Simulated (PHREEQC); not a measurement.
Part of a PHREEQC output (ion-association model, phreeqc.dat) (species under 1e-09 mol/kgw left out):

```
Initial solution 1.

-----------------------------Solution composition------------------------------

	Elements           Molality       Moles

	B                 3.100e-04   3.100e-04
	F                 2.700e-02   2.700e-02
	Si                4.600e-04   4.600e-04

----------------------------Description of solution----------------------------

                                       pH  =   2.347      Charge balance
                                       pe  =   4.000
    Specific Conductance (µS/cm,  20°C)  = 1577
                        Density (g/cm³)  =   0.99850
                               Volume (L)  =   1.00206
                        Activity of water  =   1.000
                 Ionic strength (mol/kgw)  =   5.287e-03
                       Mass of water (kg)  =   1.000e+00
                 Total alkalinity (eq/kg)  =  -2.700e-02
                       Temperature (°C)  =  20.00
                  Electrical balance (eq)  =  -1.585e-13
 Percent error, 100*(Cat-|An|)/(Cat+|An|)  =  -0.00
                               Iterations  =   9
                                  Total H  = 1.110367e+02
                                  Total O  = 5.550622e+01

----------------------------Distribution of species----------------------------

                                               Log       Log       Log    mole V
   Species          Molality    Activity  Molality  Activity     Gamma  cm³/mol

   H+              4.827e-03   4.502e-03    -2.316    -2.347    -0.030      0.00
   H2O             5.551e+01   9.995e-01     1.744    -0.000     0.000     18.05
B             3.100e-04
   BF4-            3.042e-04   2.817e-04    -3.517    -3.550    -0.033     (0)
   BF3OH-          5.299e-06   4.906e-06    -5.276    -5.309    -0.033     (0)
   BF2(OH)2-       3.146e-07   2.912e-07    -6.502    -6.536    -0.033     (0)
   H3BO3           1.642e-07   1.644e-07    -6.785    -6.784     0.001     38.83
F             2.700e-02
   HF              1.917e-02   1.920e-02    -1.717    -1.717     0.001     12.26
   F-              3.360e-03   3.108e-03    -2.474    -2.508    -0.034     -1.35
   SiF6-2          4.600e-04   3.399e-04    -3.337    -3.469    -0.131     42.38
   BF4-            3.042e-04   2.817e-04    -3.517    -3.550    -0.033     (0)
   HF2-            2.371e-04   2.195e-04    -3.625    -3.659    -0.033     21.85
   BF3OH-          5.299e-06   4.906e-06    -5.276    -5.309    -0.033     (0)
   BF2(OH)2-       3.146e-07   2.912e-07    -6.502    -6.536    -0.033     (0)
Si            4.600e-04
   SiF6-2          4.600e-04   3.399e-04    -3.337    -3.469    -0.131     42.38

------------------------------Saturation indices-------------------------------

  Phase               SI** log IAP   log K(293 K,   1 atm)

  Chalcedony       -5.81     -9.42   -3.61  SiO2
  H2(g)           -12.73    -15.82   -3.09  H2
  H2O(g)           -1.63     -0.00    1.63  H2O
  O2(g)           -59.52    -62.38   -2.85  O2
  Quartz           -5.37     -9.42   -4.06  SiO2
  SiO2(a)          -6.67     -9.42   -2.75  SiO2

**For a gas, SI = log10(fugacity). Fugacity = pressure * phi / 1 atm.
  For ideal gases, phi = 1.
```

**Question.** What share of the F does its main species hold, and what mean charge does dissolved F carry?

**Answer.** HF holds 71 % of the F; over all its species the charge per F is -0.18.

No solid was allowed to form. SiF6-2 is the database's only silicon fluoride. Real BF4- forms and hydrolyses slowly; the run takes it at equilibrium. Rows of some solids may be left out of the saturation table. The pe isn't typed and stays at its default of 4, so the indices of metals, sulfur and redox gases mean little. The printed conductance leaves out ions that have no diffusion coefficient in the database.
